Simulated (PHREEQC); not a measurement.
PHREEQC input (ion-association model, wateq4f.dat):

```
SOLUTION_SPECIES
  PO4-3 + 3H+ = H3PO4  # constants of phreeqc.dat
    -log_k 21.721
    -delta_h -10.1 kJ
SOLUTION 1
  temp 15
  units mol/kgw
  pH 7 charge
  F 0.023
  Si 0.001
  P 0.055
  Cl 0.0016
END
```

Output (species under 1e-08 mol/kgw left out):

```
Initial solution 1.

-----------------------------Solution composition------------------------------

	Elements           Molality       Moles

	Cl                1.600e-03   1.600e-03
	F                 2.300e-02   2.300e-02
	P                 5.500e-02   5.500e-02
	Si                1.000e-03   1.000e-03

----------------------------Description of solution----------------------------

                                       pH  =   1.716      Charge balance
                                       pe  =   4.000
                        Activity of water  =   0.998
                 Ionic strength (mol/kgw)  =   2.269e-02
                       Mass of water (kg)  =   1.000e+00
                 Total alkalinity (eq/kg)  =  -7.960e-02
                       Temperature (°C)  =  15.00
                  Electrical balance (eq)  =  -7.589e-17
 Percent error, 100*(Cat-|An|)/(Cat+|An|)  =  -0.00
                               Iterations  =  10
                                  Total H  = 1.111980e+02
                                  Total O  = 5.572622e+01

----------------------------Distribution of species----------------------------

                                               Log       Log       Log    mole V
   Species          Molality    Activity  Molality  Activity     Gamma  cm³/mol

   H+              2.169e-02   1.923e-02    -1.664    -1.716    -0.052      0.00
   H2O             5.551e+01   9.984e-01     1.744    -0.001     0.000     18.03
Cl            1.600e-03
   Cl-             1.600e-03   1.380e-03    -2.796    -2.860    -0.064     (0)
F             2.300e-02
   HF              1.463e-02   1.470e-02    -1.835    -1.833     0.002     (0)
   SiF6-2          1.000e-03   5.720e-04    -3.000    -3.243    -0.243     (0)
   H2F2            7.973e-04   8.015e-04    -3.098    -3.096     0.002     (0)
   F-              7.054e-04   6.081e-04    -3.152    -3.216    -0.064     (0)
   HF2-            3.636e-05   3.135e-05    -4.439    -4.504    -0.064     (0)
P             5.500e-02
   H3PO4           3.765e-02   3.785e-02    -1.424    -1.422     0.002     (0)
   H2PO4-          1.735e-02   1.512e-02    -1.761    -1.820    -0.060     (0)
   HPO4-2          8.055e-08   4.608e-08    -7.094    -7.337    -0.243     (0)
Si            1.000e-03
   SiF6-2          1.000e-03   5.720e-04    -3.000    -3.243    -0.243     (0)
   H4SiO4          2.084e-08   2.095e-08    -7.681    -7.679     0.002     (0)

------------------------------Saturation indices-------------------------------

  Phase               SI** log IAP   log K(288 K,   1 atm)

  Chalcedony       -4.01     -7.68   -3.67  SiO2
  Cristobalite     -3.95     -7.68   -3.73  SiO2
  H2(g)           -11.43    -14.54   -3.11  H2
  H2O(g)           -1.78     -0.00    1.78  H2O
  O2(g)           -63.83    -66.65   -2.81  O2
  Quartz           -3.54     -7.68   -4.13  SiO2
  Silicagel        -4.55     -7.68   -3.13  SiO2
  SiO2(a)          -4.88     -7.68   -2.80  SiO2

**For a gas, SI = log10(fugacity). Fugacity = pressure * phi / 1 atm.
  For ideal gases, phi = 1.
```

This is a speciation only: nothing precipitates in the calculation. Species that the database lacks are ignored. wateq4f.dat counts part of the HF as a dimer, H2F2, which phreeqc.dat doesn't know; its constant is uncertain. H3PO4, which wateq4f.dat lacks, is added to it with the constant of phreeqc.dat. SiF6-2 is the database's only silicon fluoride. Rows of some solids may be left out of the saturation table. The pe isn't typed and stays at its default of 4, so the indices of metals, sulfur and redox gases mean little. Solids whose constants lack an enthalpy keep their 25 °C log K in the table.
